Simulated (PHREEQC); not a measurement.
**Buffer**

Solution (6.7 °C): 0.0014 mol KHCO3, 0.029 mol K2HPO4 and 0.24 mol KCl per kg of water. Closed to the air; pH follows from the charge balance.

All values are PHREEQC results (ion-association model, wateq4f.dat), not measurements.

Precipitation was switched off in this run.

**Question.** What pH, activity of water, ionic strength does the model give?

**Answer.** pH 9.03; activity of water 0.990; ionic strength 0.321 mol/kgw.

**Question.** In which forms is C present?

**Answer.** HCO3- 92 %, CO3-2 7.7 % of the C.

H3PO4, which wateq4f.dat lacks, is added to it with the constant of phreeqc.dat. Constants without temperature data keep their 25 °C values here.
